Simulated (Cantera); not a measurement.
# Reactions in the system H-N-O-Ti

Source: NASA polynomial tables (part measured, part estimated), evaluated in Cantera. Values are per mole of reaction as written; species without (g) are pure solids or liquids, kept so even where they would boil at 1 bar. TiO: taken at fixed stoichiometry.

3 TiO(g) + 2 OH(g) = 2 H(g) + Ti3O5

| T (K) | ΔH° (kJ) | ΔS° (J/K) | ΔG° (kJ) | log10 K |
|---|---|---|---|---|
| 300 | -2265.0 | -708.9 | -2052.3 | 357.34 |
| 998 | -2206.3 | -603.9 | -1603.7 | 83.93 |
| 1048 | -2202.5 | -600.1 | -1573.6 | 78.43 |
| 1098 | -2198.5 | -596.4 | -1543.7 | 73.43 |
| 1148 | -2194.5 | -592.8 | -1513.9 | 68.88 |
| 1198 | -2190.4 | -589.3 | -1484.4 | 64.72 |

3 H2(g) + 4 TiO + 2 NO(g) = 2 Ti2O3 + 2 NH3(g)

```json
[
 {"T (K)": "300", "ΔH° (kJ)": "-1145.5", "ΔS° (J/K)": "-412.3", "ΔG° (kJ)": "-1021.8", "log10 K": "177.90"},
 {"T (K)": "998", "ΔH° (kJ)": "-1140.7", "ΔS° (J/K)": "-409.0", "ΔG° (kJ)": "-732.5", "log10 K": "38.34"},
 {"T (K)": "1048", "ΔH° (kJ)": "-1140.2", "ΔS° (J/K)": "-408.5", "ΔG° (kJ)": "-712.1", "log10 K": "35.49"},
 {"T (K)": "1098", "ΔH° (kJ)": "-1139.8", "ΔS° (J/K)": "-408.1", "ΔG° (kJ)": "-691.7", "log10 K": "32.90"},
 {"T (K)": "1148", "ΔH° (kJ)": "-1139.4", "ΔS° (J/K)": "-407.8", "ΔG° (kJ)": "-671.3", "log10 K": "30.54"},
 {"T (K)": "1198", "ΔH° (kJ)": "-1139.2", "ΔS° (J/K)": "-407.6", "ΔG° (kJ)": "-650.9", "log10 K": "28.38"}
]
```
